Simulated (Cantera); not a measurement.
Feed: 1 mol SrF2, 0.81 mol O2, 22 mol H2, 0.12 mol H2O, held at 1550 K.

Method: chemical equilibrium by Gibbs-energy minimisation in Cantera with the NASA 1993 tables (ideal gas, pure condensed phases). Candidate condensed phases: H2O, Sr, SrF2, SrO, Sr(OH)2; 28 gas species. Mutual solubility and eutectic melting of coexisting phases are not modelled. Rates play no part.

Question: At 63.0 mbar, list the 5 most abundant gas species with their mole fractions, and the condensed phases.

Answer: H2 0.917, H2O 0.0740, HF 0.00863, H 0.000120, SrF2 8.46e-5. Condensed: SrF2(s) + SrO(s).
